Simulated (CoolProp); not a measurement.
CHF3 (R23) at 298.15 K and 14.4 MPa flows at 6.1 m/s in a round tube of 1 mm bore and 15 µm roughness, fully developed (64/Re and Nu = 3.66 if laminar; Colebrook and Gnielinski if turbulent). Each further row changes one setting.

Model: reference Helmholtz-energy equation of state, Penoncello 2003, in CoolProp.

```csv
case,Reynolds number,Darcy friction factor,pressure drop (Pa/m),heat-transfer coefficient (W/(m² K)),mass flow (kg/h)
as stated,?,0.0444,855000,?,17.9
velocity 12.2 m/s,133000,?,3390000,?,?
diameter 2 mm,133000,?,?,29900,?
```

Question: What belongs in the gaps?

Answer: 
- as stated, Reynolds number: 66600
- as stated, heat-transfer coefficient (W/(m² K)): 36400
- velocity 12.2 m/s, Darcy friction factor: 0.0440
- velocity 12.2 m/s, heat-transfer coefficient (W/(m² K)): 72800
- velocity 12.2 m/s, mass flow (kg/h): 35.7
- diameter 2 mm, Darcy friction factor: 0.0350
- diameter 2 mm, pressure drop (Pa/m): 337000
- diameter 2 mm, mass flow (kg/h): 71.4

Viscosity comes from a separate model (Shan 2000). Thermal conductivity comes from a separate model (Shan 2000).
